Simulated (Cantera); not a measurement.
Stirred combustor or abatement burner

A perfectly stirred reactor is fed with C₂H₄ : O₂ : N₂ = 1 : 1.88 : 7.05 (molar parts), at 1.01 bar; it is adiabatic with a 800 K inlet, and is followed from long to short residence time, starting on the burning branch (τ in s: 0.086, 0.026, 0.0078, 0.0024, 0.00071, 0.00022, 6.5e-05, 2e-05, 5.9e-06).

Detailed kinetics in Cantera: GRI-Mech 3.0 (53 species, 325 reactions). GRI-Mech 3.0 was tuned for natural gas; its chemistry of ethylene as a main component is partial and can be far from experiment.

```
τ (s)    T (K)    x C₂H₄      x O₂    x C₂H      x NO    x HO₂      x H
-------  -----  --------  --------  -------  --------  -------  -------
0.086     2468   7.57e-7  0.000128  9.57e-8  0.000520  5.54e-8  0.00621
0.026     2458   2.24e-6  0.000191  2.75e-7  0.000600  7.60e-8  0.00715
0.0078    2441   6.28e-6  0.000338  7.39e-7  0.000654  1.21e-7  0.00885
0.0024    2418   1.72e-5  0.000640  1.90e-6  0.000660  2.00e-7   0.0110
0.00071   2392   5.17e-5   0.00133  5.24e-6  0.000622  3.62e-7   0.0128
0.00022   2361  0.000163   0.00307  1.42e-5  0.000532  8.18e-7   0.0137
6.5e-5    2292  0.000621   0.00863  3.52e-5  0.000328  3.21e-6   0.0134
2.0e-5    2041   0.00407    0.0323  4.43e-5   5.37e-5  3.91e-5  0.00972
5.9e-6     800     0.101     0.189   <1e-12    <1e-12   <1e-12   <1e-12
```
x: mole fraction; the columns are a selection and need not sum to one.
